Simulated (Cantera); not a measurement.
A Cantera script and what it prints.

```python
import numpy as np
import cantera as ct

gas_names = """
    C CCL CCL2 CCL3 CCL4 CH CHCL CHCL3 CH2 CH2CL2 CH3 CH3CL CH4 C2 C2CL2 C2CL4 C2CL6 C2H C2HCL
    C2H2,acetylene C2H2,vinylidene C2H3,vinyl C2H4 C2H5 C2H6 C3 C3H3,propargyl C3H4,allene C3H4,propyne
    C3H4,cyclo- C3H5,allyl C3H6,propylene C3H6,cyclo- C3H7,n-propyl C3H7,i-propyl C3H8 C4 C4H2
    C4H4,1,3-cyclo- C4H6,butadiene C4H6,2-butyne C4H6,cyclo- C4H8,1-butene C4H8,cis2-buten
    C4H8,tr2-butene C4H8,isobutene C4H8,cyclo- C4H9,n-butyl C4H9,i-butyl C4H9,s-butyl C4H9,t-butyl
    C4H10,isobutane C4H10,n-butane C5 C5H6,1,3cyclo- C5H8,cyclo- C5H10,1-pentene C5H10,cyclo-
    C5H11,pentyl C5H11,t-pentyl C5H12,n-pentane C5H12,i-pentane CH3C(CH3)2CH3 C6H2 C6H5,phenyl C6H6
    C6H10,cyclo- C6H12,1-hexene C6H12,cyclo- C6H13,n-hexyl C7H7,benzyl C7H8 C7H14,1-heptene
    C7H15,n-heptyl C7H16,n-heptane C8H8,styrene C8H10,ethylbenz C8H16,1-octene C8H17,n-octyl
    C8H18,isooctane C8H18,n-octane C9H19,n-nonyl C10H8,naphthale C10H21,n-decyl C12H9,o-bipheny
    C12H10,bipheny CL CL2 H HCL H2 Si SiC SiC2 SiC4H12 SiCL SiCL2 SiCL3 SiCL4 SiH SiHCL3 SiH2 SiH2CL2
    SiH3 SiH3CL SiH4 Si2 Si2C Si3
""".split()
cond_names = """
    C(gr) C6H6(L) C7H8(L) C8H18(L),n-octa Si(cr) Si(L) SiC(b)
""".split()


def load(file, names, dense=False):
    # The tables refer to 1 bar. Condensed volumes are neglected.
    table = {s.name: s for s in ct.Species.list_from_file(file)}
    out = []
    for n in names:
        d = dict(table[n].input_data)
        d["thermo"] = dict(d["thermo"], **{"reference-pressure": 1e5})
        if dense:
            d["equation-of-state"] = {"model": "constant-volume", "density": "1e6 g/cm^3"}
        out.append(ct.Species.from_dict(d))
    return out


gas = ct.Solution(thermo="ideal-gas", species=load("nasa_gas.yaml", gas_names))
cond = {s.name: ct.Solution(thermo="fixed-stoichiometry", species=[s], name=s.name)
        for s in load("nasa_condensed.yaml", cond_names, dense=True)}
atoms = {
    'SiH2Cl2': {'Si': 1, 'H': 2, 'CL': 2},
    'HCl': {'H': 1, 'CL': 1},
    'H2': {'H': 2},
    'C2H2': {'C': 2, 'H': 2},
}
top_T = {'C(gr)': 4500, 'SiC(b)': 3050}  # K; cautious upper limits of use, not melting points


def equilibrate(T, P, feed):
    n = {}
    for name, mol in feed.items():
        for a, k in atoms[name].items():
            n[a] = n.get(a, 0.0) + k * mol
    gas.TPX = T, P, n
    mass = sum(n.values()) * gas.mean_molecular_weight
    gas.equilibrate("TP")
    valid = [c for c in cond.values() if c.min_temp <= T <= top_T.get(c.name, c.max_temp)]
    mix = ct.Mixture([(gas, mass / gas.mean_molecular_weight)] + [(c, 0.0) for c in valid])
    mix.T, mix.P = T, P
    mix.equilibrate("TP", solver="vcs", rtol=1e-11, max_steps=5000)
    return mix


results = []
feed = {'SiH2Cl2': 1, 'HCl': 0.054, 'H2': 1500, 'C2H2': 0.59}  # mol
P = 1333.22  # Pa
for T in [975, 1025, 1075, 1125, 1175, 1225, 1275, 1325, 1375, 1425, 1475, 1525]:
    mix = equilibrate(T, P, feed)
    results.append((T, P, feed, dict(zip(mix.species_names, mix.species_moles))))
    x = sorted(zip(gas.X, gas.species_names), reverse=True)
    print(f"T = {T:g} K  P = {P:g} Pa  gas = {mix.phase_moles(0):.4g} mol")
    print("   x: " + "  ".join(f"{s} {v:.3e}" for v, s in x if v > 1e-06))
    print("   condensed (mol): " + ("  ".join(f"{mix.phase(i).name} {mix.phase_moles(i):.4g}"
          for i in range(1, mix.n_phases) if mix.phase_moles(i) > 1e-12) or "none"))
```

Result:

```
T = 975 K  P = 1333.22 Pa  gas = 1502 mol
   x: H2 9.985e-01  HCL 1.367e-03  CH4 1.198e-04
   condensed (mol): SiC(b) 1
T = 1025 K  P = 1333.22 Pa  gas = 1502 mol
   x: H2 9.985e-01  HCL 1.367e-03  CH4 1.198e-04
   condensed (mol): SiC(b) 1
T = 1075 K  P = 1333.22 Pa  gas = 1502 mol
   x: H2 9.985e-01  HCL 1.367e-03  CH4 1.198e-04
   condensed (mol): SiC(b) 1
T = 1125 K  P = 1333.22 Pa  gas = 1502 mol
   x: H2 9.985e-01  HCL 1.367e-03  CH4 1.198e-04
   condensed (mol): SiC(b) 1
T = 1175 K  P = 1333.22 Pa  gas = 1502 mol
   x: H2 9.985e-01  HCL 1.367e-03  CH4 1.198e-04  H 1.061e-06
   condensed (mol): SiC(b) 1
T = 1225 K  P = 1333.22 Pa  gas = 1502 mol
   x: H2 9.985e-01  HCL 1.367e-03  CH4 1.196e-04  H 2.697e-06
   condensed (mol): SiC(b) 1
T = 1275 K  P = 1333.22 Pa  gas = 1502 mol
   x: H2 9.985e-01  HCL 1.367e-03  CH4 1.190e-04  H 6.379e-06
   condensed (mol): SiC(b) 1
T = 1325 K  P = 1333.22 Pa  gas = 1503 mol
   x: H2 9.985e-01  HCL 1.367e-03  CH4 8.924e-05  H 1.415e-05
   condensed (mol): C(gr) 0.04328  SiC(b) 1
T = 1375 K  P = 1333.22 Pa  gas = 1503 mol
   x: H2 9.985e-01  HCL 1.367e-03  CH4 6.616e-05  H 2.965e-05  C2H2,acetylene 1.775e-06
   condensed (mol): C(gr) 0.07515  SiC(b) 1
T = 1425 K  P = 1333.22 Pa  gas = 1503 mol
   x: H2 9.985e-01  HCL 1.367e-03  H 5.903e-05  CH4 5.008e-05  C2H2,acetylene 3.520e-06
   condensed (mol): C(gr) 0.09404  SiC(b) 0.9999
T = 1475 K  P = 1333.22 Pa  gas = 1503 mol
   x: H2 9.985e-01  HCL 1.367e-03  H 1.122e-04  CH4 3.864e-05  C2H2,acetylene 6.658e-06
   condensed (mol): C(gr) 0.1018  SiC(b) 0.9999
T = 1525 K  P = 1333.22 Pa  gas = 1503 mol
   x: H2 9.984e-01  HCL 1.367e-03  H 2.047e-04  CH4 3.032e-05  C2H2,acetylene 1.207e-05
   condensed (mol): C(gr) 0.09799  SiC(b) 0.9999
```

Cantera equilibrium calculation (NASA polynomials, part measured and part estimated; ideal gas, pure solids and liquids).
